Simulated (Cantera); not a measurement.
# Reactions in the system Cl-Cs-H-O

Standard-state values (1 bar) from the NASA 1993 polynomials, evaluated with Cantera. Values are per mole of reaction as written; species without (g) are pure solids or liquids, kept so even where they would boil at 1 bar.

H2O2(g) + CsCl = CsOH + HCl(g) + O(g)

```tsv
T (K)	ΔH° (kJ)	ΔS° (J/K)	ΔG° (kJ)	log10 K	condensed phases
300	319.3	111.1	286.0	-49.80	CsCl(s), CsOH(s)
475	324.9	125.5	265.3	-29.17	CsCl(s), CsOH(s)
525	332.3	140.4	258.6	-25.72	CsCl(s), CsOH(s)
575	333.5	142.7	251.5	-22.84	CsCl(s), CsOH(s)
625	339.1	152.1	244.0	-20.39	CsCl(s), CsOH(l)
675	339.9	153.4	236.4	-18.29	CsCl(s), CsOH(l)
725	340.7	154.5	228.7	-16.48	CsCl(s), CsOH(l)
775	337.6	150.3	221.1	-14.90	CsCl(s), CsOH(l)
```
